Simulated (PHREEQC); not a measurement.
PHREEQC input (Pitzer model, pitzer.dat):

```
SOLUTION 1
  temp 25
  units mol/kgw
  pH 7 charge
  Br 4.1
  Na 4.1
  Si 2.2e-05
END
```

Output (species under 1e-10 mol/kgw left out):

```
Initial solution 1.

-----------------------------Solution composition------------------------------

	Elements           Molality       Moles

	Br                4.100e+00   4.100e+00
	Na                4.100e+00   4.100e+00
	Si                2.200e-05   2.200e-05

----------------------------Description of solution----------------------------

                                       pH  =   6.352      Charge balance
                                       pe  =   4.000
    Specific Conductance (µS/cm,  25°C)  = 206492
                        Density (g/cm³)  =   1.27764
                               Volume (L)  =   1.11289
                        Activity of water  =   0.837
                 Ionic strength (mol/kgw)  =   4.100e+00
                       Mass of water (kg)  =   1.000e+00
                 Total alkalinity (eq/kg)  =  -1.727e-16
                       Temperature (°C)  =  25.00
                  Electrical balance (eq)  =   3.640e-15
 Percent error, 100*(Cat-|An|)/(Cat+|An|)  =   0.00
                               Iterations  =  12
                         Gamma iterations  =   6
                      Osmotic coefficient  =   1.20727
                         Density of water  =   0.99704
                                  Total H  = 1.110125e+02
                                  Total O  = 5.550630e+01

----------------------------Distribution of species----------------------------

                                                    MacInnes  MacInnes
                                MacInnes       Log       Log       Log    mole V
   Species          Molality    Activity  Molality  Activity     Gamma  cm³/mol

   H+              1.164e-07   4.447e-07    -6.934    -6.352     0.582      0.00
   OH-             6.741e-08   1.904e-08    -7.171    -7.720    -0.549      2.24
   H2O             5.551e+01   8.367e-01     1.744    -0.077     0.000     18.07
Br            4.100e+00
   Br-             4.100e+00   2.833e+00     0.613     0.452    -0.161     26.02
Na            4.100e+00
   Na+             4.100e+00   5.254e+00     0.613     0.720     0.108      0.79
Si            2.200e-05
   H4SiO4          2.195e-05   3.492e-05    -4.659    -4.457     0.202     52.08
   H3SiO4-         4.894e-08   1.158e-08    -7.310    -7.936    -0.626     29.85

------------------------------Saturation indices-------------------------------

  Phase               SI** log IAP   log K(298 K,   1 atm)

  Chalcedony       -0.75     -4.30   -3.55  SiO2
  H2O(g)           -1.58     -0.08    1.50  H2O
  Quartz           -0.32     -4.30   -3.98  SiO2
  SiO2(a)          -1.64     -4.30   -2.66  SiO2

**For a gas, SI = log10(fugacity). Fugacity = pressure * phi / 1 atm.
  For ideal gases, phi = 1.
```

This is a speciation only: nothing precipitates in the calculation. In brines, pH and single-ion activities rest on the MacInnes convention. Rows of some solids may be left out of the saturation table. The pe isn't typed and stays at its default of 4, so the indices of metals, sulfur and redox gases mean little.
